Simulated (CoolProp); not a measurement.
A single-stage vapour-compression cycle with the fluid: evaporating at 225.15 K (dew point), condensing at 248.15 K (bubble point), superheat 8 K, subcooling 0 K, compressor efficiency 0.65, no pressure losses. The same conditions are run with several fluids, on thermodynamics alone (safety and materials aside).

The numbers come from the reference Helmholtz-energy equation of state of each fluid (carbonyl sulfide: Lemmon 2006; R125: Lemmon 2005; propane: Lemmon 2009; n-butane: Bücker 2006; R1234yf: Lemmon 2022; CH2F2 (R32): Tillner-Roth 1997) in CoolProp.

| fluid | cooling COP | pressure ratio | discharge temperature (K) | refrigerating effect (kJ/kg) | volumetric capacity (kJ/m³) |
|---|---|---|---|---|---|
| carbonyl sulfide | 5.71 | 2.55 | 309.5 | 285 | 1020 |
| R125 | 5.73 | (withheld) | 271.0 | 143 | 939 |
| propane | 5.82 | 2.62 | 280.3 | 391 | 709 |
| n-butane | (withheld) | 3.37 | 277.0 | 386 | 124 |
| R1234yf | 5.82 | 2.96 | 271.1 | (withheld) | 420 |
| CH2F2 (R32) | (withheld) | 2.75 | 311.5 | 348 | (withheld) |

Problem. What belongs in the gaps?

Solution. 
- R125, pressure ratio: 2.74
- n-butane, cooling COP: 5.90
- R1234yf, refrigerating effect (kJ/kg): 169
- CH2F2 (R32), cooling COP: 5.63
- CH2F2 (R32), volumetric capacity (kJ/m³): 1180
